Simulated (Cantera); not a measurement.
Input: 1 mol n-butane, 0.21 mol H2O, 0.22 mol N2, held at 2773 K and 1100 Pa.

Method: chemical equilibrium by Gibbs-energy minimisation in Cantera with the NASA 1993 tables (ideal gas, pure condensed phases). Candidate condensed phases: C, C6H6, C7H8, C8H18, H2O; 136 gas species. Kinetics and transport are ignored.

Base state: H 0.472, H2 0.444, CO 0.0283, N2 0.0217, C2H2 (acetylene) 0.0135, HCN 0.0128, C3 0.00205, HNC 0.00199 (mole fractions); condensed: C(graphite).

Question: What changes in the equilibrium state with this change: n-butane replaced by acetone?

Answer: 
```tsv
species	before	after
H	0.472	0.406
H2	0.444	0.328
CO	0.0283	0.207
N2	0.0217	0.0295
C2H2 (acetylene)	0.0135	0.00997
HCN	0.0128	0.0129
C2N2	7.36e-6	1.00e-5
C2H2 (vinylidene)	2.41e-5	1.78e-5
C4H2	0.000171	0.000126
CN	0.00111	0.00130
C(graphite), mol	3.39	1.52
```
The feed counts by its element totals alone.

Question: What changes in the equilibrium state with this change: pressure from 1100 Pa to 5700000 Pa?

Answer: 
| species | before | after |
|---|---|---|
| H2 | 0.444 | 0.870 |
| CO | 0.0283 | 0.0372 |
| N2 | 0.0217 | 0.0273 |
| H | 0.472 | 0.00918 |
| C2H2 (acetylene) | 0.0135 | 0.0265 |
| HCN | 0.0128 | 0.0202 |
| CH4 | 2.20e-7 | 0.00438 |
| C3H4 (propyne) | 1.88e-9 | 3.75e-5 |
| C(graphite), mol | 3.39 | 3.31 |
The ideal-gas law is rough above about 30 bar.

Question: What changes in the equilibrium state with this change: temperature from 2773 K to 2050 K?

Answer: 
```tsv
species	before	after
H2	0.444	0.901
N2	0.0217	0.0369
CO	0.0283	0.0369
H	0.472	0.0205
C2H2 (acetylene)	0.0135	0.000957
HCN	0.0128	0.00326
C3	0.00205	8.37e-9
C2	0.000199	<1e-9
C	0.000445	7.92e-9
C5	1.79e-5	<1e-9
C(graphite), mol	3.39	3.76
```
